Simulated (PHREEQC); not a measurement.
Synthetic water in mg/kgw, 65 °C, pH 7.9, pe 8.2: Na 2090; K 0.702; Ca 230; Mg 59.2; Cl 3080; S(6) as SO4 992; Alkalinity as HCO3 11.1; Ba 2.75; Cd 70.

Valence states are taken as typed.

Model: ion-association model, wateq4f.dat, run in PHREEQC.

Precipitation was switched off in this run.

### Question
What ionic strength, charge-balance error does the model give?

### Answer
ionic strength 0.116 mol/kgw; charge-balance error 0.4 %.

### Question
In which forms is Ca present?

### Answer
Ca+2 82 %, CaSO4 18 % of the Ca.

Saturation is exceeded, for instance for Otavite, Barite; the values hold only as long as no solid forms. Species that the database lacks are ignored. Away from 25 °C the constants follow the database's enthalpies or fits; those with neither stay at their 25 °C values.
